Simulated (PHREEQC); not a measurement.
A solution holds 0.17 mol/kgw HCl, 4.9e-05 mol/kgw ZnSO4 and 0.0048 mol/kgw MgSO4, at 25 °C. Closed to the air; pH follows from the charge balance.

Equilibrium calculation in PHREEQC: ion-association model, wateq4f.dat.

```csv
quantity,before,after
pH,0.88,0.88
ionic strength (mol/kgw),0.181,0.186
MgSO4 (mol/kgw),8.49e-5,0.000187
SI of Epsomite (MgSO4:7H2O),-4.30,-3.96
SI of Brucite (Mg(OH)2),-17.87,-17.69
```

Task: Name the change that produced these shifts.
A) HCl left out
B) HCl from 0.17 to 0.187 mol/kgw
C) MgSO4 from 0.0048 to 0.0072 mol/kgw
D) ZnSO4 replaced by (NH4)2SO4 at the same molality
E) diluted 5-fold with water

Result: C, MgSO4 from 0.0048 to 0.0072 mol/kgw

No solid was allowed to form.
